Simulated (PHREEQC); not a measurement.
Part of a PHREEQC output (ion-association model, wateq4f.dat) (species under 1e-09 mol/kgw left out):

```
Initial solution 1.

-----------------------------Solution composition------------------------------

	Elements           Molality       Moles

	S(6)              6.634e-03   6.634e-03
	Zn                6.600e-03   6.600e-03

----------------------------Description of solution----------------------------

                                       pH  =   4.290      Charge balance
                                       pe  =   4.000
                        Activity of water  =   1.000
                 Ionic strength (mol/kgw)  =   1.956e-02
                       Mass of water (kg)  =   1.000e+00
                 Total alkalinity (eq/kg)  =  -6.800e-05
                       Temperature (°C)  =   3.50
                  Electrical balance (eq)  =   3.544e-12
 Percent error, 100*(Cat-|An|)/(Cat+|An|)  =   0.00
                               Iterations  =   8
                                  Total H  = 1.110125e+02
                                  Total O  = 5.553275e+01

----------------------------Distribution of species----------------------------

                                               Log       Log       Log    mole V
   Species          Molality    Activity  Molality  Activity     Gamma  cm³/mol

   H+              5.736e-05   5.124e-05    -4.241    -4.290    -0.049      0.00
   H2O             5.551e+01   9.998e-01     1.744    -0.000     0.000     18.02
S(6)          6.634e-03
   SO4-2           4.814e-03   2.864e-03    -2.318    -2.543    -0.226     (0)
   ZnSO4           1.653e-03   1.660e-03    -2.782    -2.780     0.002     (0)
   Zn(SO4)2-2      7.852e-05   4.619e-05    -4.105    -4.335    -0.230     (0)
   HSO4-           1.066e-05   9.340e-06    -4.972    -5.030    -0.057     (0)
Zn            6.600e-03
   Zn+2            4.869e-03   2.956e-03    -2.313    -2.529    -0.217     (0)
   ZnSO4           1.653e-03   1.660e-03    -2.782    -2.780     0.002     (0)
   Zn(SO4)2-2      7.852e-05   4.619e-05    -4.105    -4.335    -0.230     (0)
   ZnOH+           1.245e-08   1.091e-08    -7.905    -7.962    -0.058     (0)

------------------------------Saturation indices-------------------------------

  Phase               SI** log IAP   log K(276 K,   1 atm)

  Bianchite        -3.32     -5.07   -1.76  ZnSO4:6H2O
  Goslarite        -2.93     -5.07   -2.15  ZnSO4:7H2O
  H2(g)           -16.58    -19.63   -3.05  H2
  H2O(g)           -2.11     -0.00    2.11  H2O
  O2(g)           -57.90    -60.60   -2.70  O2
  Zincite(c)       -6.33      6.05   12.39  ZnO
  Zincosite        -9.18     -5.07    4.10  ZnSO4
  Zn(OH)2-a        -6.40      6.05   12.45  Zn(OH)2
  Zn(OH)2-b        -5.70      6.05   11.75  Zn(OH)2
  Zn(OH)2-c        -6.15      6.05   12.20  Zn(OH)2
  Zn(OH)2-e        -5.45      6.05   11.50  Zn(OH)2
  Zn(OH)2-g        -5.66      6.05   11.71  Zn(OH)2
  Zn2(OH)2SO4      -6.52      0.98    7.50  Zn2(OH)2SO4
  Zn3O(SO4)2      -26.65     -4.09   22.55  ZnO:2ZnSO4
  Zn4(OH)6SO4     -15.32     13.08   28.40  Zn4(OH)6SO4
  ZnMetal         -38.38    -10.53   27.85  Zn
  ZnO(a)           -5.26      6.05   11.31  ZnO
  ZnSO4:H2O        -5.11     -5.07    0.04  ZnSO4:H2O

**For a gas, SI = log10(fugacity). Fugacity = pressure * phi / 1 atm.
  For ideal gases, phi = 1.
```

Q: What share of the Zn does its main species hold, and what mean charge does dissolved Zn carry?

A: Zn+2 holds 74 % of the Zn; over all its species the charge per Zn is 1.45.

Precipitation was switched off in this run. Constants without temperature data keep their 25 °C values here. Rows of some solids may be left out of the saturation table. The pe isn't typed and stays at its default of 4, so the indices of metals, sulfur and redox gases mean little. Solids whose constants lack an enthalpy keep their 25 °C log K in the table.
